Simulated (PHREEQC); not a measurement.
PHREEQC input (ion-association model, phreeqc.dat):

```
SOLUTION 1
  temp 25
  units mmol/kgw
  pH 7 charge
  Cl 11.436
  Fe(3) 0.13
  K 0.046
END
```

Output (species under 1e-12 mol/kgw left out):

```
Initial solution 1.

-----------------------------Solution composition------------------------------

	Elements           Molality       Moles

	Cl                1.144e-02   1.144e-02
	Fe(3)             1.300e-04   1.300e-04
	K                 4.600e-05   4.600e-05

----------------------------Description of solution----------------------------

                                       pH  =   1.999      Charge balance
                                       pe  =   4.000
    Specific Conductance (µS/cm,  25°C)  = 4386
                        Density (g/cm³)  =   0.99726
                               Volume (L)  =   1.00317
                        Activity of water  =   1.000
                 Ionic strength (mol/kgw)  =   1.171e-02
                       Mass of water (kg)  =   1.000e+00
                 Total alkalinity (eq/kg)  =  -1.126e-02
                       Temperature (°C)  =  25.00
                  Electrical balance (eq)  =   3.277e-13
 Percent error, 100*(Cat-|An|)/(Cat+|An|)  =   0.00
                               Iterations  =  13
                                  Total H  = 1.110235e+02
                                  Total O  = 5.550625e+01

----------------------------Distribution of species----------------------------

                                               Log       Log       Log    mole V
   Species          Molality    Activity  Molality  Activity     Gamma  cm³/mol

   H+              1.103e-02   1.002e-02    -1.957    -1.999    -0.042      0.00
   OH-             1.130e-12   1.010e-12   -11.947   -11.996    -0.049     -4.02
   H2O             5.551e+01   9.996e-01     1.744    -0.000     0.000     18.07
Cl            1.144e-02
   Cl-             1.142e-02   1.021e-02    -1.942    -1.991    -0.049     18.15
   FeCl+2          1.587e-05   1.031e-05    -4.799    -4.987    -0.187     (0)
   FeCl2+          5.235e-07   4.700e-07    -6.281    -6.328    -0.047     (0)
   FeCl3           4.785e-10   4.798e-10    -9.320    -9.319     0.001     (0)
Fe(3)         1.300e-04
   Fe+3            7.952e-05   3.343e-05    -4.100    -4.476    -0.376     (0)
   FeOH+2          3.315e-05   2.153e-05    -4.480    -4.667    -0.187     (0)
   FeCl+2          1.587e-05   1.031e-05    -4.799    -4.987    -0.187     (0)
   Fe(OH)2+        7.911e-07   7.111e-07    -6.102    -6.148    -0.046     (0)
   FeCl2+          5.235e-07   4.700e-07    -6.281    -6.328    -0.047     (0)
   Fe2(OH)2+4      7.315e-08   1.248e-08    -7.136    -7.904    -0.768     (0)
   FeCl3           4.785e-10   4.798e-10    -9.320    -9.319     0.001     (0)
   Fe3(OH)4+5      2.939e-11   1.854e-12   -10.532   -11.732    -1.200     (0)
   Fe(OH)3         9.112e-12   9.137e-12   -11.040   -11.039     0.001     (0)
K             4.600e-05
   K+              4.600e-05   4.110e-05    -4.337    -4.386    -0.049      9.08

------------------------------Saturation indices-------------------------------

  Phase               SI** log IAP   log K(298 K,   1 atm)

  Fe(OH)3(a)       -3.37      1.52    4.89  Fe(OH)3
  Goethite          2.52      1.52   -1.00  FeOOH
  H2(g)           -12.05    -15.15   -3.10  H2
  H2O(g)           -1.50     -0.00    1.50  H2O
  Hematite          7.05      3.04   -4.01  Fe2O3
  O2(g)           -59.19    -62.08   -2.89  O2
  Sylvite          -7.28     -6.38    0.90  KCl

**For a gas, SI = log10(fugacity). Fugacity = pressure * phi / 1 atm.
  For ideal gases, phi = 1.
```

This is a speciation only: nothing precipitates in the calculation. The solution is supersaturated, for example in Hematite (slow to form), Goethite (slow to form), so a real one may precipitate; this is no full list. Rows of some solids may be left out of the saturation table. The pe isn't typed and stays at its default of 4, so the indices of metals, sulfur and redox gases mean little.
